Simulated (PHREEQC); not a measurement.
PHREEQC input (ion-association model, phreeqc.dat):

```
SOLUTION 1
  temp 9.7
  units mmol/kgw
  pH 7 charge
  N(5) 10.8
  Pb 5.4
END
```

Output (species under 1e-08 mol/kgw left out):

```
Initial solution 1.

-----------------------------Solution composition------------------------------

	Elements           Molality       Moles

	N(5)              1.080e-02   1.080e-02
	Pb                5.400e-03   5.400e-03

----------------------------Description of solution----------------------------

                                       pH  =   5.074      Charge balance
                                       pe  =   4.000
    Specific Conductance (µS/cm,  10°C)  = 860
                        Density (g/cm³)  =   1.00130
                               Volume (L)  =   1.00049
                        Activity of water  =   1.000
                 Ionic strength (mol/kgw)  =   1.527e-02
                       Mass of water (kg)  =   1.000e+00
                 Total alkalinity (eq/kg)  =   6.150e-14
                       Temperature (°C)  =   9.70
                  Electrical balance (eq)  =   7.082e-13
 Percent error, 100*(Cat-|An|)/(Cat+|An|)  =   0.00
                               Iterations  =   7
                                  Total H  = 1.110125e+02
                                  Total O  = 5.553863e+01

----------------------------Distribution of species----------------------------

                                               Log       Log       Log    mole V
   Species          Molality    Activity  Molality  Activity     Gamma  cm³/mol

   H+              9.351e-06   8.428e-06    -5.029    -5.074    -0.045      0.00
   H2O             5.551e+01   9.997e-01     1.744    -0.000     0.000     18.02
N(5)          1.080e-02
   NO3-            1.034e-02   9.111e-03    -1.986    -2.040    -0.055     27.68
   PbNO3+          4.622e-04   4.096e-04    -3.335    -3.388    -0.052     (0)
Pb            5.400e-03
   Pb+2            4.927e-03   3.039e-03    -2.307    -2.517    -0.210    -15.19
   PbNO3+          4.622e-04   4.096e-04    -3.335    -3.388    -0.052     (0)
   PbOH+           7.932e-06   7.030e-06    -5.101    -5.153    -0.052     (0)
   Pb2OH+3         1.418e-06   4.783e-07    -5.848    -6.320    -0.472     (0)

------------------------------Saturation indices-------------------------------

  Phase               SI** log IAP   log K(282 K,   1 atm)

  H2(g)           -18.18    -21.23   -3.05  H2
  H2O(g)           -1.92     -0.00    1.92  H2O
  O2(g)           -52.36    -55.13   -2.76  O2
  Pb(OH)2          -1.07      7.63    8.70  Pb(OH)2

**For a gas, SI = log10(fugacity). Fugacity = pressure * phi / 1 atm.
  For ideal gases, phi = 1.
```

Precipitation was switched off in this run. Constants without temperature data keep their 25 °C values here. Rows of some solids may be left out of the saturation table. The pe isn't typed and stays at its default of 4, so the indices of metals, sulfur and redox gases mean little. The printed conductance leaves out ions that have no diffusion coefficient in the database. Solids whose constants lack an enthalpy keep their 25 °C log K in the table.
